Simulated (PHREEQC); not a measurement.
Part of a PHREEQC output (ion-association model, phreeqc.dat) (species under 1e-09 mol/kgw left out):

```
Initial solution 1.

-----------------------------Solution composition------------------------------

	Elements           Molality       Moles

	B                 3.200e-03   3.200e-03
	Cl                2.550e-01   2.550e-01
	Cu(2)             1.600e-03   1.600e-03
	F                 1.280e-02   1.280e-02
	Na                2.500e-02   2.500e-02

----------------------------Description of solution----------------------------

                                       pH  =   0.745      Charge balance
                                       pe  =   4.000
    Specific Conductance (µS/cm,  25°C)  = 77416
                        Density (g/cm³)  =   1.00252
                               Volume (L)  =   1.00778
                        Activity of water  =   0.991
                 Ionic strength (mol/kgw)  =   2.576e-01
                       Mass of water (kg)  =   1.000e+00
                 Total alkalinity (eq/kg)  =  -2.396e-01
                       Temperature (°C)  =  25.00
                  Electrical balance (eq)  =   1.572e-15
 Percent error, 100*(Cat-|An|)/(Cat+|An|)  =   0.00
                               Iterations  =  15
                                  Total H  = 1.112528e+02
                                  Total O  = 5.551138e+01

----------------------------Distribution of species----------------------------

                                               Log       Log       Log    mole V
   Species          Molality    Activity  Molality  Activity     Gamma  cm³/mol

   H+              2.284e-01   1.799e-01    -0.641    -0.745    -0.104      0.00
   H2O             5.551e+01   9.912e-01     1.744    -0.004     0.000     18.07
B             3.200e-03
   H3BO3           1.689e-03   1.792e-03    -2.772    -2.747     0.026     39.23
   BF4-            1.426e-03   1.051e-03    -2.846    -2.978    -0.132     (0)
   BF3OH-          7.198e-05   5.308e-05    -4.143    -4.275    -0.132     (0)
   BF2(OH)2-       1.350e-05   9.956e-06    -4.870    -5.002    -0.132     (0)
   BF(OH)3-        2.591e-08   1.911e-08    -7.587    -7.719    -0.132     (0)
Cl            2.550e-01
   Cl-             2.547e-01   1.775e-01    -0.594    -0.751    -0.157     18.51
   CuCl+           2.719e-04   1.901e-04    -3.566    -3.721    -0.155      1.24
   CuCl2           1.708e-05   1.812e-05    -4.768    -4.742     0.026     31.02
   CuCl3-          1.632e-08   1.141e-08    -7.787    -7.943    -0.155     (0)
Cu(2)         1.600e-03
   Cu+2            1.311e-03   3.980e-04    -2.882    -3.400    -0.518    -25.68
   CuCl+           2.719e-04   1.901e-04    -3.566    -3.721    -0.155      1.24
   CuCl2           1.708e-05   1.812e-05    -4.768    -4.742     0.026     31.02
   CuF+            2.631e-07   1.940e-07    -6.580    -6.712    -0.132     (0)
   CuCl3-          1.632e-08   1.141e-08    -7.787    -7.943    -0.155     (0)
F             1.280e-02
   HF              6.812e-03   7.228e-03    -2.167    -2.141     0.026     12.50
   BF4-            1.426e-03   1.051e-03    -2.846    -2.978    -0.132     (0)
   BF3OH-          7.198e-05   5.308e-05    -4.143    -4.275    -0.132     (0)
   F-              3.903e-05   2.679e-05    -4.409    -4.572    -0.163     -0.87
   BF2(OH)2-       1.350e-05   9.956e-06    -4.870    -5.002    -0.132     (0)
   HF2-            1.007e-06   7.429e-07    -5.997    -6.129    -0.132     22.51
   NaF             2.674e-07   2.837e-07    -6.573    -6.547     0.026      7.26
   CuF+            2.631e-07   1.940e-07    -6.580    -6.712    -0.132     (0)
   BF(OH)3-        2.591e-08   1.911e-08    -7.587    -7.719    -0.132     (0)
Na            2.500e-02
   Na+             2.500e-02   1.841e-02    -1.602    -1.735    -0.133     -0.86
   NaF             2.674e-07   2.837e-07    -6.573    -6.547     0.026      7.26

------------------------------Saturation indices-------------------------------

  Phase               SI** log IAP   log K(298 K,   1 atm)

  H2(g)            -9.54    -12.64   -3.10  H2
  H2O(g)           -1.51     -0.00    1.50  H2O
  Halite           -4.06     -2.49    1.57  NaCl
  O2(g)           -64.22    -67.11   -2.89  O2

**For a gas, SI = log10(fugacity). Fugacity = pressure * phi / 1 atm.
  For ideal gases, phi = 1.
```

Question: What share of the F does its main species hold, and what mean charge does dissolved F carry?

Answer: HF holds 53 % of the F; over all its species the charge per F is -0.12.

This is a speciation only: nothing precipitates in the calculation. Real BF4- forms and hydrolyses slowly; the run takes it at equilibrium. Rows of some solids may be left out of the saturation table. The pe isn't typed and stays at its default of 4, so the indices of metals, sulfur and redox gases mean little.
